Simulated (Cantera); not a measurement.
Input (Python, Cantera):

```python
import numpy as np
import cantera as ct

gas = ct.Solution("gri30.yaml")
gas.TPX = 1625, 41000, {'CH4': 1, 'H2': 0.041, 'O2': 2.15, 'N2': 8.08}
reactor = ct.IdealGasConstPressureReactor(gas, energy="on", clone=False)
net = ct.ReactorNet([reactor])
net.rtol, net.atol = 1e-08, 1e-16
show = ['CH4', 'H2', 'O2', 'CH2O', 'H2O2']
times = np.geomspace(1e-06, 0.6, 13)

steps = ct.SolutionArray(gas, extra=["t"])
rows = []
print(f"{'t/s':>10s}{'T/K':>9s}{'P/Pa':>11s}" + "".join(f"{s:>11s}" for s in show))
for t in times:
    while net.time < t:
        t_next = net.step()
        steps.append(gas.state, t=t_next)
    rows.append([np.interp(t, steps.t, y) for y in (steps.T, steps.P, *steps(*show).X.T)])
    print(f"{t:10.3e}{rows[-1][0]:9.1f}{rows[-1][1]:11.4g}" + "".join(f"{x:11.3e}" for x in rows[-1][2:]))
rate = np.gradient(steps.T, steps.t)
print("integrator steps:", len(steps.t))
if steps.T.max() > steps.T[0] + 200:
    print(f"time of steepest temperature rise: {steps.t[rate.argmax()]:.4e} s")
gas.TPX = 1625, 41000, {'CH4': 1, 'H2': 0.041, 'O2': 2.15, 'N2': 8.08}
gas.equilibrate("HP")
print(f"equilibrium (HP): T = {gas.T:.1f} K  " + "  ".join(f"{s} {gas[s].X[0]:.3e}" for s in show))
```

It prints:

```
       t/s      T/K       P/Pa        CH4         H2         O2       CH2O       H2O2
 1.000e-06   1625.0    4.1e+04  8.872e-02  3.638e-03  1.908e-01  4.845e-10  2.814e-10
 3.030e-06   1625.0    4.1e+04  8.872e-02  3.638e-03  1.908e-01  5.921e-09  2.251e-09
 9.184e-06   1625.0    4.1e+04  8.872e-02  3.638e-03  1.908e-01  6.961e-08  1.435e-08
 2.783e-05   1624.9    4.1e+04  8.871e-02  3.640e-03  1.907e-01  7.727e-07  6.167e-08
 8.434e-05   1624.9    4.1e+04  8.866e-02  3.644e-03  1.907e-01  9.575e-06  1.797e-07
 2.556e-04   1625.3    4.1e+04  8.815e-02  3.688e-03  1.905e-01  1.623e-04  3.681e-07
 7.746e-04   2451.0    4.1e+04  9.622e-17  2.385e-02  3.659e-02  9.459e-11  7.677e-08
 2.347e-03   2697.3    4.1e+04  3.478e-16  1.841e-02  3.076e-02  1.183e-10  1.557e-07
 7.114e-03   2697.8    4.1e+04  3.912e-16  1.846e-02  2.839e-02  1.221e-10  1.541e-07
 2.156e-02   2696.1    4.1e+04  3.996e-16  1.854e-02  2.772e-02  1.228e-10  1.520e-07
 6.533e-02   2696.1    4.1e+04  3.996e-16  1.854e-02  2.772e-02  1.228e-10  1.520e-07
 1.980e-01   2696.1    4.1e+04  3.996e-16  1.854e-02  2.772e-02  1.228e-10  1.520e-07
 6.000e-01   2696.1    4.1e+04  3.996e-16  1.854e-02  2.772e-02  1.228e-10  1.520e-07
integrator steps: 1733
time of steepest temperature rise: 7.0503e-04 s
equilibrium (HP): T = 2696.1 K  CH4 5.411e-16  H2 1.854e-02  O2 2.772e-02  CH2O 1.228e-10  H2O2 1.520e-07
```

Computed with Cantera and GRI-Mech 3.0 (53 species, 325 reactions).
